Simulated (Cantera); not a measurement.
A freely propagating, adiabatic, planar premixed flame of 8.34 % C₂H₄, 19.3 % O₂, 72.4 % N₂, equivalence ratio 1.3, unburnt at 700 K and 100.0 Torr; mixture-averaged transport, grid criteria slope 0.08 and curve 0.16, no radiation.

Computed with Cantera and GRI-Mech 3.0 (53 species, 325 reactions). GRI-Mech 3.0 was tuned for natural gas; its chemistry of ethylene as a main component is partial and can be far from experiment. Burning velocities carry a grid error of a few per cent, more on coarse grids.

**Question.** Predict: laminar burning velocity; thermal thickness; peak x(H); peak x(C₂H); peak x(CH₄).

**Answer.** 
| Item | Result |
|---|---|
| laminar burning velocity | 415 cm/s |
| thermal thickness | 1.59 mm |
| peak x(H) | 0.0243 |
| peak x(C₂H) | 3.31e-5 |
| peak x(CH₄) | 0.000897 |
